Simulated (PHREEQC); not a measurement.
0.025 g of hydrous ferric oxide (600 m²/g; 0.2 weak and 0.005 strong sites per Fe, Dzombak-Morel constants, diffuse double layer) in 1 kg of water with 0.01 mol/kgw of an inert sodium salt and 3e-05 mol/kgw NaAsO2, at 25 °C; the pH is set by adding NaOH or the inert anion's acid. No oxygen is let in. CO2 from the air is kept out. No solid was allowed to form.

Base run: PHREEQC, ion-association model, wateq4f.dat. Each further column changes one thing. The table gives surface charge σ (C/m²).

```tsv
pH	base	background salt from 0.01 to 0.001 mol/kgw	oxide from 0.025 to 0.12 g/kgw	0.00011 mol/kgw CaCl2 added
3	0.257	0.192	0.300	0.258
3.75	0.187	0.113	0.230	0.188
4.5	0.125	0.065	0.153	0.126
5.25	0.076	0.035	0.090	0.077
6	0.043	0.018	0.048	0.043
6.75	0.021	0.008	0.023	0.021
7.5	0.008	0.003	0.008	0.009
8.25	-0.002	-0.001	-0.002	0.000
9	-0.012	-0.004	-0.013	-0.006
```

The oxide is taken as insoluble; below pH 4 it would dissolve.
